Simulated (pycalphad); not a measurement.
Computed with pycalphad from the COST 507 light-alloy database (1999), at 1 atm. These are 1990s assessments: newer ones move some temperatures and phases. Kinetics are ignored, which matters at the lower temperatures.

# Ti-22.2Si (at.%): equilibrium cooling sequence

```tsv
T (°C)	phases above	phases below
1757.3	LIQUID	LIQUID + SI3TI5
1340 ± 1	LIQUID + SI3TI5	BCC_A2 + SI3TI5
1170.1	BCC_A2 + SI3TI5	BCC_A2 + SITI3
866.3	BCC_A2 + SITI3	HCP_A3 + SITI3
```

Changes were sought between steps of 100 K, so a narrower field can be missed.

Database names, with the compositions (at.%) that they take in these runs: SI3TI5: Ti 63 Si 36; SITI3: Ti 75 Si 25. BCC_A2 is bcc; HCP_A3 is hcp.
